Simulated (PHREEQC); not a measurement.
A PHREEQC input (ion-association model, wateq4f.dat):

```
SOLUTION 1
  temp 35
  units mg/L
  pH 7.9
  pe 8.2
  Na 62.1
  K 6.94
  Ca 123
  Mg 43.7
  Cl 112
  S(6) 237 as SO4
  Alkalinity 285
  O(0) 0.0562
  Ba 0.51
  Si 0.924 as SiO2
  Br 0.252
END
USE solution 1
EQUILIBRIUM_PHASES 1
  CO2(g) -3.4 10
END
```

The run finishes without an error or a warning.

Its last state differs from that of the intended input:

```csv
quantity,as run,intended
pH,8.84,8.77
ionic strength (mol/kgw),0.0165,0.0163
HCO3- (mol/kgw),0.00403,0.00342
CaCO3 (mol/kgw),0.000396,0.000298
CO3-2 (mol/kgw),0.000226,0.000162
MgCO3 (mol/kgw),0.000126,9.31e-5
SI of Quartz (SiO2),-1.04,-1.03
SI of Barite (BaSO4),+1.07,+1.08
```

Question: One thing in the input isn't as intended. What explains the difference?

Answer: One answer among several that fit: The fault: 'as HCO3' left off the alkalinity, which is then read as CaCO3.
